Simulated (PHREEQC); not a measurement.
PHREEQC input (ion-association model, wateq4f.dat):

```
SOLUTION 1
  temp 57
  units mmol/kgw
  pH 7 charge
  N(-3) 2.6
  C(4) 11
  Na 22
END
```

Output:

```
Initial solution 1.

-----------------------------Solution composition------------------------------

	Elements           Molality       Moles

	C(4)              1.100e-02   1.100e-02
	N(-3)             2.600e-03   2.600e-03
	Na                2.200e-02   2.200e-02

----------------------------Description of solution----------------------------

                                       pH  =  10.350      Charge balance
                                       pe  =   4.000
                        Activity of water  =   0.999
                 Ionic strength (mol/kgw)  =   2.306e-02
                       Mass of water (kg)  =   1.000e+00
                 Total alkalinity (eq/kg)  =   2.460e-02
                       Total CO2 (mol/kg)  =   1.100e-02
                       Temperature (°C)  =  57.00
                  Electrical balance (eq)  =   5.152e-15
 Percent error, 100*(Cat-|An|)/(Cat+|An|)  =   0.00
                               Iterations  =   7
                                  Total H  = 1.110244e+02
                                  Total O  = 5.554129e+01

----------------------------Distribution of species----------------------------

                                               Log       Log       Log    mole V
   Species          Molality    Activity  Molality  Activity     Gamma  cm³/mol

   OH-             2.073e-03   1.765e-03    -2.683    -2.753    -0.070     (0)
   H+              5.093e-11   4.471e-11   -10.293   -10.350    -0.057      0.00
   H2O             5.551e+01   9.994e-01     1.744    -0.000     0.000     18.30
C(4)          1.100e-02
   CO3-2           5.001e-03   2.757e-03    -2.301    -2.560    -0.259     (0)
   NaCO3-          3.957e-03   3.409e-03    -2.403    -2.467    -0.065     (0)
   HCO3-           2.027e-03   1.747e-03    -2.693    -2.758    -0.065     (0)
   NaHCO3          1.510e-05   1.518e-05    -4.821    -4.819     0.002     (0)
   CO2             1.506e-07   1.514e-07    -6.822    -6.820     0.002     (0)
H(0)          2.111e-32
   H2              1.056e-32   1.061e-32   -31.976   -31.974     0.002     (0)
N(-3)         2.600e-03
   NH3             2.569e-03   2.569e-03    -2.590    -2.590     0.000     (0)
   NH4+            3.087e-05   2.641e-05    -4.511    -4.578    -0.068     (0)
Na            2.200e-02
   Na+             1.803e-02   1.546e-02    -1.744    -1.811    -0.067     (0)
   NaCO3-          3.957e-03   3.409e-03    -2.403    -2.467    -0.065     (0)
   NaHCO3          1.510e-05   1.518e-05    -4.821    -4.819     0.002     (0)
O(0)          1.559e-19
   O2              7.795e-20   7.836e-20   -19.108   -19.106     0.002     (0)

------------------------------Saturation indices-------------------------------

  Phase               SI** log IAP   log K(330 K,   1 atm)

  CO2(g)           -5.06     -6.82   -1.76  CO2
  H2(g)           -28.70    -31.97   -3.27  H2
  H2O(g)           -0.76     -0.00    0.76  H2O
  Nahcolite        -4.28     -4.57   -0.28  NaHCO3
  Natron           -5.99     -6.18   -0.19  Na2CO3:10H2O
  NH3(g)           -3.78     -2.59    1.19  NH3
  O2(g)           -16.05    -19.11   -3.06  O2
  Thermonatrite    -6.11     -6.18   -0.07  Na2CO3:H2O
  Trona            -8.68    -10.75   -2.07  NaHCO3:Na2CO3:2H2O

**For a gas, SI = log10(fugacity). Fugacity = pressure * phi / 1 atm.
  For ideal gases, phi = 1.
```

Precipitation was switched off in this run. Species that the database lacks are ignored. Away from 25 °C the constants follow the database's enthalpies or fits; those with neither stay at their 25 °C values. Rows of some solids may be left out of the saturation table. The pe isn't typed and stays at its default of 4, so the indices of metals, sulfur and redox gases mean little. Solids whose constants lack an enthalpy keep their 25 °C log K in the table.
